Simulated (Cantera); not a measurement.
Cantera with NASA thermochemical tables; ideal gases at 1 bar, condensed phases pure. Values are per mole of reaction as written; species without (g) are pure solids or liquids, kept so even where they would boil at 1 bar.

2 FeCl3 + 3 H2(g) + 3 C2H4(g) ⇌ 2 Fe + 6 CH3Cl(g), with ΔH° = 149.3 kJ and ΔS° = 125.0 J/K at 300 K.

Problem. How far is the shortcut ΔG° ≈ ΔH°(300 K) − T·ΔS°(300 K) from the full temperature-dependent value at 375, 425, 475, 525, 575, 625, 675, 725, 775, 825 K?

Solution. 
```json
[
 {"T (K)": "375", "shortcut (kJ)": "102.4", "full (kJ)": "103.4", "difference (kJ)": "-1.0", "difference in log10 K": "0.14", "condensed phases": "FeCl3(s), Fe(α)"},
 {"T (K)": "425", "shortcut (kJ)": "96.2", "full (kJ)": "98.7", "difference (kJ)": "-2.6", "difference in log10 K": "0.32", "condensed phases": "FeCl3(s), Fe(α)"},
 {"T (K)": "475", "shortcut (kJ)": "89.9", "full (kJ)": "94.8", "difference (kJ)": "-4.9", "difference in log10 K": "0.54", "condensed phases": "FeCl3(s), Fe(α)"},
 {"T (K)": "525", "shortcut (kJ)": "83.7", "full (kJ)": "91.5", "difference (kJ)": "-7.8", "difference in log10 K": "0.78", "condensed phases": "FeCl3(s), Fe(α)"},
 {"T (K)": "575", "shortcut (kJ)": "77.4", "full (kJ)": "88.8", "difference (kJ)": "-11.4", "difference in log10 K": "1.03", "condensed phases": "FeCl3(s), Fe(α)"},
 {"T (K)": "625", "shortcut (kJ)": "71.2", "full (kJ)": "93.8", "difference (kJ)": "-22.6", "difference in log10 K": "1.89", "condensed phases": "FeCl3(l), Fe(α)"},
 {"T (K)": "675", "shortcut (kJ)": "64.9", "full (kJ)": "99.6", "difference (kJ)": "-34.7", "difference in log10 K": "2.69", "condensed phases": "FeCl3(l), Fe(α)"},
 {"T (K)": "725", "shortcut (kJ)": "58.7", "full (kJ)": "105.9", "difference (kJ)": "-47.3", "difference in log10 K": "3.40", "condensed phases": "FeCl3(l), Fe(α)"},
 {"T (K)": "775", "shortcut (kJ)": "52.4", "full (kJ)": "112.6", "difference (kJ)": "-60.2", "difference in log10 K": "4.06", "condensed phases": "FeCl3(l), Fe(α)"},
 {"T (K)": "825", "shortcut (kJ)": "46.2", "full (kJ)": "119.7", "difference (kJ)": "-73.5", "difference in log10 K": "4.66", "condensed phases": "FeCl3(l), Fe(α)"}
]
```
The shortcut ignores heat capacities and the phase changes listed.
